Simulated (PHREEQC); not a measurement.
Polishing slurry liquid: an equilibrium model

Solution (20 °C): 7.8 mmol/kgw H2SO4, 0.75 mmol/kgw KNO3 and 45 mmol/kgw H3BO3. Closed to the air; pH follows from the charge balance.

The numbers come from PHREEQC with the ion-association model, wateq4f.dat.

Each row changes one thing in this solution. Precipitation was switched off in this run.

| case | pH | ionic strength (mol/kgw) | SO4-2 (mol/kgw) | HSO4- (mol/kgw) | KSO4- (mol/kgw) | H2BO3- (mol/kgw) |
|---|---|---|---|---|---|---|
| as made | 1.95 | 0.0179 | 0.00468 | 0.00311 | 1.31e-5 | 2.44e-9 |
| temperature from 20 to 5 °C | 1.94 | 0.0188 | 0.00514 | 0.00265 | 1.09e-5 | 1.75e-9 |
| KNO3 from 0.00075 to 0.0015 mol/kgw | 1.95 | 0.0187 | 0.00468 | 0.00309 | 2.61e-5 | 2.45e-9 |
| 0.00071 mol/kgw SrBr2 added | 1.95 | 0.0196 | 0.00460 | 0.00303 | 1.27e-5 | 2.45e-9 |
| 0.0016 mol/kgw CsCl added | 1.95 | 0.0196 | 0.00470 | 0.00308 | 1.30e-5 | 2.46e-9 |
| KNO3 from 0.00075 to 0.000375 mol/kgw | 1.95 | 0.0175 | 0.00467 | 0.00312 | 6.60e-6 | 2.44e-9 |
| diluted 100-fold with water | 3.82 | 0.000239 | 7.70e-5 | 9.73e-7 | 3.46e-9 | 1.58e-9 |

Complexes and solids missing from the database can't appear. Some of these states are supersaturated (in Celestite, for instance). Constants without temperature data keep their 25 °C values here.
